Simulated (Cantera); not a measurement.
**Dilute partial oxidation**

A perfectly stirred reactor is fed with C₂H₄ : O₂ : N₂ = 0.025 : 0.035 : 1 (molar parts), equivalence ratio 2.1, at 0.987 atm; it is held at 1423 K, and followed from long to short residence time.

Model: GRI-Mech 3.0 (53 species, 325 reactions), integrated in Cantera. GRI-Mech 3.0 was tuned for natural gas; its chemistry of ethylene as a main component is partial and can be far from experiment. The temperature is held fixed by assumption; the heat of reaction is taken as removed at once.

```tsv
τ (s)	x C₂H₄	x O₂	x C₂H₆	x CH₂O	x HO₂
0.33	0.000358	0.000716	1.34e-5	2.89e-6	1.53e-7
0.18	0.000451	0.000931	1.67e-5	4.08e-6	2.25e-7
0.095	0.000581	0.00122	2.09e-5	5.91e-6	3.35e-7
0.051	0.000748	0.00159	2.58e-5	8.54e-6	4.98e-7
0.028	0.000960	0.00205	3.13e-5	1.23e-5	7.37e-7
0.015	0.00125	0.00267	3.81e-5	1.80e-5	1.13e-6
0.0081	0.00163	0.00346	4.59e-5	2.64e-5	1.77e-6
0.0044	0.00213	0.00447	5.45e-5	3.88e-5	2.83e-6
0.0024	0.00278	0.00575	6.36e-5	5.68e-5	4.64e-6
```
x: mole fraction; the columns are a selection and need not sum to one.
